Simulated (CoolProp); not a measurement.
A single-stage vapour-compression cycle with the fluid: evaporating at 224.15 K (dew point), condensing at 275.15 K (bubble point), superheat 8 K, subcooling 0 K, compressor efficiency 0.8, no pressure losses. The same conditions are run with several fluids, on thermodynamics alone (safety and materials aside).

Model: reference Helmholtz-energy equation of state of each fluid (ethane: Bücker 2006; R227EA: Lemmon 2016; C3F8 (R218): Lemmon 2006; CHF3 (R23): Penoncello 2003; isobutane: Bücker 2006; 1-butene: Lemmon 2005), in CoolProp.

Rank ethane, R227EA, C3F8 (R218), CHF3 (R23), isobutane, 1-butene by cooling COP, highest first.

1-butene (2.94), isobutane (2.90), R227EA (2.69), ethane (2.44), C3F8 (R218) (2.42), CHF3 (R23) (2.38)

| fluid | pressure ratio | discharge temperature (K) | refrigerating effect (kJ/kg) | volumetric capacity (kJ/m³) |
|---|---|---|---|---|
| ethane | 4.38 | 320.1 | 288 | 2850 |
| R227EA | 11.0 | 285.2 | 96.0 | 165 |
| C3F8 (R218) | 7.86 | 276.2 | 63.5 | 359 |
| CHF3 (R23) | 5.28 | 330.6 | 139 | 2800 |
| isobutane | 9.48 | 302.5 | 296 | 160 |
| 1-butene | 10.5 | 314.5 | 333 | 129 |
